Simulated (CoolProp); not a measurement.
A single-stage vapour-compression cycle with the fluid: evaporating at 242.15 K (dew point), condensing at 279.15 K (bubble point), superheat 0 K, subcooling 2 K, compressor efficiency 0.65, no pressure losses. The same conditions are run with several fluids, on thermodynamics alone (safety and materials aside).

Computed with CoolProp (reference Helmholtz-energy equation of state of each fluid (R134a: Tillner-Roth 1994; R1234yf: Lemmon 2022; R22: Kamei 1995; R404A: Lemmon 2003; 1-butene: Lemmon 2005; R124: de Vries 1995)). Blends and air are pseudo-pure fits.

```tsv
fluid	cooling COP	pressure ratio	discharge temperature (K)	refrigerating effect (kJ/kg)	volumetric capacity (kJ/m³)
R134a	3.71	4.50	306.0	174	738
R1234yf	3.62	4.07	293.1	137	770
R22	3.72	3.84	326.8	188	1330
R404A	3.51	3.79	300.0	143	1450
1-butene	3.80	4.63	307.2	340	333
R124	3.73	4.80	299.0	137	404
```
